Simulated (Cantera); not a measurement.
Input: 1 mol Si, 0.13 mol N2O, 3.8 mol N2, equilibrated at 3.50e-5 bar.

Method: chemical equilibrium by Gibbs-energy minimisation in Cantera with the NASA 1993 tables (ideal gas, pure condensed phases). Candidate condensed phases: Si, SiO2, Si2N2O, Si3N4; 16 gas species. Mutual solubility and eutectic melting of coexisting phases are not modelled. The numbers say what is thermodynamically allowed, not how fast it happens.

Over these rows the condensed part is Si2N2O(s) + Si3N4(s). Partial pressures as log10 of bar:

```csv
T (K),1000/T (1/K),log p SiO,log p N2
1198,0.8347,-11.11,-4.46
1248,0.8013,?,-4.46
1298,0.7704,-9.16,-4.46
1348,0.7418,-8.29,-4.46
1398,0.7153,-7.49,-4.46
1448,0.6906,-6.74,-4.46
```

Fit log p(SiO) = a + b·(1000/T) to the five rows, give the apparent enthalpy, and predict the row at 1248 K.

Means: 1000/T = 0.7506, log p = -8.558. Sxy = -0.375682, Sxx = 0.0123884, so b = -30.33 and a = -8.558 − (-30.33)×0.7506 = 14.21.
Apparent enthalpy: −19.145 × (-30.33) = 581 kJ/mol. With the condensed phases at unit activity, Si2N2O(s) = SiO(g) + 1/3 Si3N4(s) + 1/3 N2(g) links this pressure to the main gases: over the six rows their terms move log p by +0.00 in all, so the slope is close to that reaction's ΔH°. The five rows lie within 0.01 of the line.
Prediction at 1248 K: 14.21 + (-30.33)×0.8013 = -10.09. The computed value is -10.10, 0.01 from the line.
